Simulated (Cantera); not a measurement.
Charge: 1 mol C3H6, 0.039 mol H2O, 3.4 mol N2, equilibrated at 0.00550 bar.

Method: chemical equilibrium by Gibbs-energy minimisation in Cantera with the NASA 1993 tables (ideal gas, pure condensed phases). Candidate condensed phases: C, C6H6, C7H8, C8H18, H2O; 136 gas species. Equilibrium is a limit: real reactors are often held back by kinetics, nucleation or transport. All values below are at 1725 K.

Base state: N2 0.523, H2 0.467, CO 0.00602, HCN 0.00207, H 0.00171, HNC 6.59e-5, C2H2 (acetylene) 4.30e-5 (mole fractions); condensed: C(graphite).

What changes in the equilibrium state with this change: pressure from 0.00550 bar to 0.0133 bar?


| species | before | after |
|---|---|---|
| N2 | 0.523 | 0.523 |
| H2 | 0.467 | 0.467 |
| CO | 0.00602 | 0.00602 |
| H | 0.00171 | 0.00110 |
| C2H2 (acetylene) | 4.30e-5 | 4.30e-5 |
| HCN | 0.00207 | 0.00207 |
| C(graphite), mol | 2.95 | 2.95 |

What changes in the equilibrium state with this change: C3H6 replaced by acetone?


```csv
species,before,after
N2,0.523,0.453
H2,0.467,0.404
CO,0.00602,0.139
C2H2 (acetylene),4.30e-5,3.73e-5
HNC,6.59e-5,5.71e-5
HCN,0.00207,0.00179
"C(graphite), mol",2.95,1.95
```
The feed counts by its element totals alone.
